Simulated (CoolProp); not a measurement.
CHF3 (R23) at 468.77 K and 1.9 MPa flows at 0.068 m/s in a round tube of 6 mm bore and 1.5 µm roughness, fully developed (64/Re and Nu = 3.66 if laminar; Colebrook and Gnielinski if turbulent). Each further row changes one setting.

Values from CoolProp's reference Helmholtz-energy equation of state, Penoncello 2003.

| case | Reynolds number | Darcy friction factor | pressure drop (Pa/m) | heat-transfer coefficient (W/(m² K)) | mass flow (kg/h) |
|---|---|---|---|---|---|
| as stated | 635 | 0.101 | 1.36 | 15.0 | 0.242 |
| velocity 0.136 m/s | 1270 | 0.0504 | 2.72 | 15.0 | 0.485 |
| diameter 12 mm | 1270 | 0.0504 | 0.340 | 7.51 | 0.969 |

Viscosity comes from a separate model (Shan 2000). Thermal conductivity comes from a separate model (Shan 2000).
